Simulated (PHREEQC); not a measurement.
# Hard or scaling water

Dissolve 0.049 mol/kgw CaCl2, 8.3e-05 mol/kgw Na2SO4 and 0.038 mol/kgw MgSO4 at 25 °C. Closed to the air; pH follows from the charge balance.

The numbers come from PHREEQC with the Pitzer model, pitzer.dat.

Give the saturation index SI = log(IAP/K) of Brucite (Mg(OH)2), Epsomite (MgSO4:7H2O), Kieserite (MgSO4:H2O), Hexahydrite (MgSO4:6H2O), Gypsum (CaSO4:2H2O), before anything precipitates. Which could form?

Brucite -5.39; Epsomite -2.44; Kieserite -4.01; Hexahydrite -2.72; Gypsum +0.37. Supersaturated: Gypsum.
